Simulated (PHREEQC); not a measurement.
PHREEQC input (ion-association model, wateq4f.dat):

```
SOLUTION 1
  temp 44
  units mmol/kgw
  pH 7 charge
  Cl 9.4
  S(6) 0.272
  Mn(2) 0.072
  Mg 0.2
END
```

Output (species under 1e-10 mol/kgw left out):

```
Initial solution 1.

-----------------------------Solution composition------------------------------

	Elements           Molality       Moles

	Cl                9.400e-03   9.400e-03
	Mg                2.000e-04   2.000e-04
	Mn(2)             7.200e-05   7.200e-05
	S(6)              2.720e-04   2.720e-04

----------------------------Description of solution----------------------------

                                       pH  =   2.074      Charge balance
                                       pe  =   4.000
                        Activity of water  =   1.000
                 Ionic strength (mol/kgw)  =   1.021e-02
                       Mass of water (kg)  =   1.000e+00
                 Total alkalinity (eq/kg)  =  -9.400e-03
                       Temperature (°C)  =  44.00
                  Electrical balance (eq)  =   9.590e-17
 Percent error, 100*(Cat-|An|)/(Cat+|An|)  =   0.00
                               Iterations  =  10
                                  Total H  = 1.110218e+02
                                  Total O  = 5.550730e+01

----------------------------Distribution of species----------------------------

                                               Log       Log       Log    mole V
   Species          Molality    Activity  Molality  Activity     Gamma  cm³/mol

   H+              9.271e-03   8.436e-03    -2.033    -2.074    -0.041      0.00
   H2O             5.551e+01   9.997e-01     1.744    -0.000     0.000     18.19
Cl            9.400e-03
   Cl-             9.398e-03   8.422e-03    -2.027    -2.075    -0.048     (0)
   MnCl+           1.752e-06   1.577e-06    -5.756    -5.802    -0.046     (0)
   MnCl2           5.785e-09   5.798e-09    -8.238    -8.237     0.001     (0)
Mg            2.000e-04
   Mg+2            1.956e-04   1.298e-04    -3.709    -3.887    -0.178     (0)
   MgSO4           4.350e-06   4.360e-06    -5.361    -5.360     0.001     (0)
Mn(2)         7.200e-05
   Mn+2            6.920e-05   4.596e-05    -4.160    -4.338    -0.178     (0)
   MnCl+           1.752e-06   1.577e-06    -5.756    -5.802    -0.046     (0)
   MnSO4           1.037e-06   1.040e-06    -5.984    -5.983     0.001     (0)
   MnCl2           5.785e-09   5.798e-09    -8.238    -8.237     0.001     (0)
S(6)          2.720e-04
   SO4-2           1.379e-04   9.046e-05    -3.860    -4.044    -0.183     (0)
   HSO4-           1.287e-04   1.156e-04    -3.890    -3.937    -0.046     (0)
   MgSO4           4.350e-06   4.360e-06    -5.361    -5.360     0.001     (0)
   MnSO4           1.037e-06   1.040e-06    -5.984    -5.983     0.001     (0)

------------------------------Saturation indices-------------------------------

  Phase               SI** log IAP   log K(317 K,   1 atm)

  Birnessite      -31.64     11.96   43.60  MnO2
  Brucite         -15.39      0.26   15.65  Mg(OH)2
  Epsomite         -5.92     -7.93   -2.02  MgSO4:7H2O
  H2(g)           -12.15    -15.37   -3.23  H2
  H2O(g)           -1.05     -0.00    1.05  H2O
  Hausmannite     -45.03     11.58   56.61  Mn3O4
  Manganite       -19.46      5.88   25.34  MnOOH
  MnCl2:4H2O      -11.96     -8.49    3.47  MnCl2:4H2O
  MnSO4           -10.37     -8.38    1.99  MnSO4
  Nsutite         -30.61     11.96   42.56  MnO2
  O2(g)           -52.86    -55.87   -3.00  O2
  Pyrochroite     -15.39     -0.19   15.20  Mn(OH)2
  Pyrolusite      -26.56     11.96   38.52  MnO2

**For a gas, SI = log10(fugacity). Fugacity = pressure * phi / 1 atm.
  For ideal gases, phi = 1.
```

Precipitation was switched off in this run. Species that the database lacks are ignored. Away from 25 °C the constants follow the database's enthalpies or fits; those with neither stay at their 25 °C values. Rows of some solids may be left out of the saturation table. The pe isn't typed and stays at its default of 4, so the indices of metals, sulfur and redox gases mean little. Solids whose constants lack an enthalpy keep their 25 °C log K in the table.
